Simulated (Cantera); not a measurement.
Cantera run, input and output.

```python
import numpy as np
import cantera as ct

gas = ct.Solution("gri30.yaml")
gas.TPX = 725, 180000, {'C2H4': 1, 'O2': 2.73, 'N2': 10.3}
inlet = ct.Reservoir(gas, clone=True)
gas.equilibrate("HP")  # start burning
reactor = ct.IdealGasConstPressureReactor(gas, energy="on", clone=False)
exhaust = ct.Reservoir(gas, clone=True)
tau = [0.34, 0.12, 0.039, 0.013, 0.0046, 0.0016, 0.00053, 0.00018, 6.2e-05][0]
for a, b in ((inlet, reactor), (reactor, exhaust)):
    ct.MassFlowController(a, b, mdot=lambda t: reactor.mass / tau)
net = ct.ReactorNet([reactor])
show = ['C2H4', 'O2', 'OH', 'NO2', 'CH2', 'CH4', 'H2O']

rows = []
print(f"{'tau/s':>10s}{'T/K':>9s}" + "".join(f"{s:>11s}" for s in show))
for tau in [0.34, 0.12, 0.039, 0.013, 0.0046, 0.0016, 0.00053, 0.00018, 6.2e-05]:
    net.initial_time = 0.0
    net.advance(30 * tau)
    before = gas.X
    net.advance(40 * tau)
    drift = np.max(np.abs(gas.X - before) / (gas.X + 1e-9))
    rows.append([gas.T, *gas[show].X, drift])
    print(f"{tau:10.3e}{gas.T:9.1f}" + "".join(f"{x:11.3e}" for x in gas[show].X))
```

Output:

```
     tau/s      T/K       C2H4         O2         OH        NO2        CH2        CH4        H2O
 3.400e-01   2591.1  6.909e-08  6.656e-03  7.706e-03  8.622e-07  1.216e-08  4.848e-09  1.221e-01
 1.200e-01   2590.2  1.946e-07  6.741e-03  7.753e-03  8.449e-07  3.421e-08  1.350e-08  1.220e-01
 3.900e-02   2587.0  5.878e-07  6.996e-03  7.892e-03  7.956e-07  1.030e-07  3.948e-08  1.218e-01
 1.300e-02   2577.7  1.685e-06  7.645e-03  8.242e-03  6.869e-07  2.915e-07  1.042e-07  1.212e-01
 4.600e-03   2554.6  4.343e-06  8.979e-03  8.936e-03  5.185e-07  7.268e-07  2.286e-07  1.198e-01
 1.600e-03   2504.8  1.065e-05  1.139e-02  1.009e-02  3.190e-07  1.649e-06  4.367e-07  1.169e-01
 5.300e-04   2420.7  2.606e-05  1.492e-02  1.147e-02  1.527e-07  3.501e-06  8.240e-07  1.121e-01
 1.800e-04   2321.4  6.472e-05  1.882e-02  1.236e-02  6.944e-08  7.195e-06  1.790e-06  1.068e-01
 6.200e-05   2223.0  1.762e-04  2.345e-02  1.234e-02  3.533e-08  1.584e-05  4.954e-06  1.024e-01
```

Computed with Cantera and GRI-Mech 3.0 (53 species, 325 reactions). GRI-Mech 3.0 was tuned for natural gas; its chemistry of ethylene as a main component is partial and can be far from experiment.
